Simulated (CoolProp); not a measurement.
A single-stage vapour-compression cycle with the fluid: evaporating at 292.15 K (dew point), condensing at 337.15 K (bubble point), superheat 2 K, subcooling 0 K, compressor efficiency 0.7, no pressure losses. The same conditions are run with several fluids, on thermodynamics alone (safety and materials aside).

Computed with CoolProp (reference Helmholtz-energy equation of state of each fluid (R134a: Tillner-Roth 1994; 1-butene: Lemmon 2005; R115: Lemmon 2016; cyclopentane: Gedanitz 2015; the fluoroketone C6F12O (FK-5-1-12): McLinden 2015; R124: de Vries 1995)).

### Question
Rank R134a, 1-butene, R115, cyclopentane, the fluoroketone C6F12O (FK-5-1-12), R124 by cooling COP, highest first.

### Answer
cyclopentane (3.97), 1-butene (3.64), R124 (3.41), R134a (3.28), the fluoroketone C6F12O (FK-5-1-12) (2.91), R115 (2.46)

```json
[
 {"fluid": "R134a", "pressure ratio": "3.33", "discharge temperature (K)": "351.6", "refrigerating effect (kJ/kg)": "117", "volumetric capacity (kJ/m³)": "3120"},
 {"fluid": "1-butene", "pressure ratio": "3.39", "discharge temperature (K)": "348.2", "refrigerating effect (kJ/kg)": "262", "volumetric capacity (kJ/m³)": "1600"},
 {"fluid": "R115", "pressure ratio": "2.92", "discharge temperature (K)": "340.7", "refrigerating effect (kJ/kg)": "45.2", "volumetric capacity (kJ/m³)": "2670"},
 {"fluid": "cyclopentane", "pressure ratio": "4.83", "discharge temperature (K)": "359.0", "refrigerating effect (kJ/kg)": "328", "volumetric capacity (kJ/m³)": "317"},
 {"fluid": "the fluoroketone C6F12O (FK-5-1-12)", "pressure ratio": "5.31", "discharge temperature (K)": "337.1", "refrigerating effect (kJ/kg)": "48.0", "volumetric capacity (kJ/m³)": "199"},
 {"fluid": "R124", "pressure ratio": "3.47", "discharge temperature (K)": "344.4", "refrigerating effect (kJ/kg)": "98.3", "volumetric capacity (kJ/m³)": "1910"}
]
```

The compression ends wet for: the fluoroketone C6F12O (FK-5-1-12).
